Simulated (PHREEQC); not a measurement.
PHREEQC input (ion-association model, phreeqc.dat):

```
SOLUTION 1
  temp 25
  units mol/kgw
  pH 7 charge
  B 0.0018
END
```

Output (species under 1e-10 mol/kgw left out):

```
Initial solution 1.

-----------------------------Solution composition------------------------------

	Elements           Molality       Moles

	B                 1.800e-03   1.800e-03

----------------------------Description of solution----------------------------

                                       pH  =   5.990      Charge balance
                                       pe  =   4.000
    Specific Conductance (µS/cm,  25°C)  = 0
                        Density (g/cm³)  =   0.99708
                               Volume (L)  =   1.00304
                        Activity of water  =   1.000
                 Ionic strength (mol/kgw)  =   1.024e-06
                       Mass of water (kg)  =   1.000e+00
                 Total alkalinity (eq/kg)  =  -2.491e-21
                       Temperature (°C)  =  25.00
                  Electrical balance (eq)  =   2.491e-21
 Percent error, 100*(Cat-|An|)/(Cat+|An|)  =   0.00
                               Iterations  =   6
                                  Total H  = 1.110178e+02
                                  Total O  = 5.551162e+01

----------------------------Distribution of species----------------------------

                                               Log       Log       Log    mole V
   Species          Molality    Activity  Molality  Activity     Gamma  cm³/mol

   H+              1.024e-06   1.022e-06    -5.990    -5.990    -0.001      0.00
   OH-             9.911e-09   9.899e-09    -8.004    -8.004    -0.001     -4.14
   H2O             5.551e+01   1.000e+00     1.744    -0.000     0.000     18.07
B             1.800e-03
   H3BO3           1.799e-03   1.799e-03    -2.745    -2.745     0.000     39.23
   H2BO3-          1.014e-06   1.013e-06    -5.994    -5.995    -0.001     (0)

------------------------------Saturation indices-------------------------------

  Phase               SI** log IAP   log K(298 K,   1 atm)

  H2(g)           -20.03    -23.13   -3.10  H2
  H2O(g)           -1.50     -0.00    1.50  H2O
  O2(g)           -43.23    -46.12   -2.89  O2

**For a gas, SI = log10(fugacity). Fugacity = pressure * phi / 1 atm.
  For ideal gases, phi = 1.
```

No solid was allowed to form. Rows of some solids may be left out of the saturation table. The pe isn't typed and stays at its default of 4, so the indices of metals, sulfur and redox gases mean little. The printed conductance leaves out ions that have no diffusion coefficient in the database.
